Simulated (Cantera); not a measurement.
An adiabatic, constant-pressure homogeneous reactor starts with C₂H₄ : O₂ : N₂ = 1 : 5.56 : 20.9 (molar parts), equivalence ratio 0.54, at 1175 K and 0.987 atm. Integrator tolerance rtol = 1e-08.

Model: GRI-Mech 3.0 (53 species, 325 reactions), integrated in Cantera. GRI-Mech 3.0 was tuned for natural gas; its chemistry of ethylene as a main component is partial and can be far from experiment.

### Question
What does this change do: pressure from 0.987 atm to 15.8 atm?

### Answer
| quantity | before | after |
|---|---|---|
| time of steepest temperature rise | 0.571 ms | 1.97 ms |
| temperature at 0.300 s | 2340 K | 2378 K |
| equilibrium temperature | 2340 K | 2378 K |
| x(C₂H₄) at 0.300 s | <1e-12 (gas-phase equilibrium <1e-12) | <1e-12 (gas-phase equilibrium <1e-12) |
| x(O₂) at 0.300 s | 0.0872 (gas-phase equilibrium 0.0872) | 0.0868 (gas-phase equilibrium 0.0868) |
| x(N₂O) at 0.300 s | 5.83e-7 (gas-phase equilibrium 5.83e-7) | 2.51e-6 (gas-phase equilibrium 2.51e-6) |
| x(H₂) at 0.300 s | 0.000611 (gas-phase equilibrium 0.000611) | 0.000193 (gas-phase equilibrium 0.000193) |
| x(H) at 0.300 s | 0.000296 (gas-phase equilibrium 0.000296) | 5.01e-5 (gas-phase equilibrium 5.01e-5) |
| x(C₂H) at 0.300 s | <1e-12 (gas-phase equilibrium <1e-12) | <1e-12 (gas-phase equilibrium <1e-12) |
The pressure lies above the range GRI-Mech 3.0 was tuned for (to about 10 atm).

### Question
What does this change do: pressure from 0.987 atm to 2.07 atm?

### Answer
```
quantity                                                              before                                      after
---------------------------------  -----------------------------------------  -----------------------------------------
time of steepest temperature rise                                   0.571 ms                                   0.827 ms
temperature at 0.300 s                                                2340 K                                     2354 K
equilibrium temperature                                               2340 K                                     2354 K
x(C₂H₄) at 0.300 s                     <1e-12 (gas-phase equilibrium <1e-12)      <1e-12 (gas-phase equilibrium <1e-12)
x(O₂) at 0.300 s                       0.0872 (gas-phase equilibrium 0.0872)      0.0870 (gas-phase equilibrium 0.0870)
x(N₂O) at 0.300 s                    5.83e-7 (gas-phase equilibrium 5.83e-7)    8.68e-7 (gas-phase equilibrium 8.68e-7)
x(H₂) at 0.300 s                   0.000611 (gas-phase equilibrium 0.000611)  0.000458 (gas-phase equilibrium 0.000458)
x(H) at 0.300 s                    0.000296 (gas-phase equilibrium 0.000296)  0.000189 (gas-phase equilibrium 0.000189)
x(C₂H) at 0.300 s                      <1e-12 (gas-phase equilibrium <1e-12)      <1e-12 (gas-phase equilibrium <1e-12)
```

### Question
What does this change do: constant volume in place of constant pressure?

### Answer
```csv
quantity,before,after
time of steepest temperature rise,0.571 ms,0.551 ms
temperature at 0.300 s,2340 K,2559 K
equilibrium temperature,2340 K,2559 K
x(C₂H₄) at 0.300 s,<1e-12 (gas-phase equilibrium <1e-12),<1e-12 (gas-phase equilibrium <1e-12)
x(O₂) at 0.300 s,0.0872 (gas-phase equilibrium 0.0872),0.0848 (gas-phase equilibrium 0.0848)
x(N₂O) at 0.300 s,5.83e-7 (gas-phase equilibrium 5.83e-7),1.27e-6 (gas-phase equilibrium 1.27e-6)
x(H₂) at 0.300 s,0.000611 (gas-phase equilibrium 0.000611),0.00121 (gas-phase equilibrium 0.00121)
x(H) at 0.300 s,0.000296 (gas-phase equilibrium 0.000296),0.000763 (gas-phase equilibrium 0.000763)
x(C₂H) at 0.300 s,<1e-12 (gas-phase equilibrium <1e-12),<1e-12 (gas-phase equilibrium <1e-12)
```
